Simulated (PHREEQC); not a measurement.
Nickel, zinc or cadmium bath: speciation

Solution (25 °C): 0.14 mol CdCl2, 0.0012 mol Na2SO4 and 0.01 mol FeSO4 per kg of water. Closed to the air; pH follows from the charge balance.

Computed with PHREEQC (ion-association model, wateq4f.dat).

Task: Give the saturation index SI = log(IAP/K) of Halite (NaCl), Melanterite (FeSO4:7H2O), Cd(OH)2 (Cd(OH)2), CdOHCl (CdOHCl), before anything precipitates. Which could form?

Result: Halite -5.34; Melanterite -3.08; Cd(OH)2 -5.08; CdOHCl -1.32. All of them are undersaturated. (pH 5.37.)

A positive SI says that a solid can form, not how fast.
